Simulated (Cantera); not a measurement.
A Cantera script and what it prints.

```python
import numpy as np
import cantera as ct

gas_names = [...]  # 87 gases of nasa_gas.yaml made of C, H, Si
cond_names = """
    C(gr) C6H6(L) C7H8(L) C8H18(L),n-octa Si(cr) Si(L) SiC(b)
""".split()


# ... load() reads the species with a 1 bar reference pressure and builds the phases ...
atoms = {
    'SiC': {'Si': 1, 'C': 1},
    'Si': {'Si': 1},
    'H2': {'H': 2},
}
top_T = {'C(gr)': 4500, 'SiC(b)': 3050}  # K; cautious upper limits of use, not melting points


# ... equilibrate(T, P, feed) seeds the gas with the atoms and calls Mixture.equilibrate('TP', solver="vcs", rtol=1e-11, max_steps=5000) ...
results = []
feed = {'SiC': 1, 'Si': 0.093, 'H2': 0.022}  # mol
for P in [1, 5.6, 32, 180, 1000, 5600, 32000, 180000, 1000000]:
    for T in [2275, 2300, 2325, 2350, 2375, 2400, 2425, 2450, 2475, 2500]:
        mix = equilibrate(T, P, feed)
        results.append((T, P, feed, dict(zip(mix.species_names, mix.species_moles))))

for T, P, feed, n in results:
    print(f"{T:7g} {P:10.4g}  " + (" + ".join(c for c in cond_names if n.get(c, 0) > 1e-12) or "gas only"))
```

It prints:

```
   2275          1  C(gr)
   2300          1  C(gr)
   2325          1  C(gr)
   2350          1  C(gr)
   2375          1  C(gr)
   2400          1  C(gr)
   2425          1  C(gr)
   2450          1  C(gr)
   2475          1  C(gr)
   2500          1  C(gr)
   2275        5.6  C(gr)
   2300        5.6  C(gr)
   2325        5.6  C(gr)
   2350        5.6  C(gr)
   2375        5.6  C(gr)
   2400        5.6  C(gr)
   2425        5.6  C(gr)
   2450        5.6  C(gr)
   2475        5.6  C(gr)
   2500        5.6  C(gr)
   2275         32  SiC(b)
   2300         32  SiC(b)
   2325         32  SiC(b)
   2350         32  C(gr) + SiC(b)
   2375         32  C(gr)
   2400         32  C(gr)
   2425         32  C(gr)
   2450         32  C(gr)
   2475         32  C(gr)
   2500         32  C(gr)
   2275        180  Si(L) + SiC(b)
   2300        180  Si(L) + SiC(b)
   2325        180  Si(L) + SiC(b)
   2350        180  SiC(b)
   2375        180  SiC(b)
   2400        180  SiC(b)
   2425        180  SiC(b)
   2450        180  SiC(b)
   2475        180  SiC(b)
   2500        180  C(gr) + SiC(b)
   2275       1000  Si(L) + SiC(b)
   2300       1000  Si(L) + SiC(b)
   2325       1000  Si(L) + SiC(b)
   2350       1000  Si(L) + SiC(b)
   2375       1000  Si(L) + SiC(b)
   2400       1000  Si(L) + SiC(b)
   2425       1000  Si(L) + SiC(b)
   2450       1000  Si(L) + SiC(b)
   2475       1000  Si(L) + SiC(b)
   2500       1000  Si(L) + SiC(b)
   2275       5600  Si(L) + SiC(b)
   2300       5600  Si(L) + SiC(b)
   2325       5600  Si(L) + SiC(b)
   2350       5600  Si(L) + SiC(b)
   2375       5600  Si(L) + SiC(b)
   2400       5600  Si(L) + SiC(b)
   2425       5600  Si(L) + SiC(b)
   2450       5600  Si(L) + SiC(b)
   2475       5600  Si(L) + SiC(b)
   2500       5600  Si(L) + SiC(b)
   2275    3.2e+04  Si(L) + SiC(b)
   2300    3.2e+04  Si(L) + SiC(b)
   2325    3.2e+04  Si(L) + SiC(b)
   2350    3.2e+04  Si(L) + SiC(b)
   2375    3.2e+04  Si(L) + SiC(b)
   2400    3.2e+04  Si(L) + SiC(b)
   2425    3.2e+04  Si(L) + SiC(b)
   2450    3.2e+04  Si(L) + SiC(b)
   2475    3.2e+04  Si(L) + SiC(b)
   2500    3.2e+04  Si(L) + SiC(b)
   2275    1.8e+05  Si(L) + SiC(b)
   2300    1.8e+05  Si(L) + SiC(b)
   2325    1.8e+05  Si(L) + SiC(b)
   2350    1.8e+05  Si(L) + SiC(b)
   2375    1.8e+05  Si(L) + SiC(b)
   2400    1.8e+05  Si(L) + SiC(b)
   2425    1.8e+05  Si(L) + SiC(b)
   2450    1.8e+05  Si(L) + SiC(b)
   2475    1.8e+05  Si(L) + SiC(b)
   2500    1.8e+05  Si(L) + SiC(b)
   2275      1e+06  Si(L) + SiC(b)
   2300      1e+06  Si(L) + SiC(b)
   2325      1e+06  Si(L) + SiC(b)
   2350      1e+06  Si(L) + SiC(b)
   2375      1e+06  Si(L) + SiC(b)
   2400      1e+06  Si(L) + SiC(b)
   2425      1e+06  Si(L) + SiC(b)
   2450      1e+06  Si(L) + SiC(b)
   2475      1e+06  Si(L) + SiC(b)
   2500      1e+06  Si(L) + SiC(b)
```

Cantera equilibrium calculation (NASA polynomials, part measured and part estimated; ideal gas, pure solids and liquids). Mutual solubility and eutectic melting of coexisting phases are not modelled.
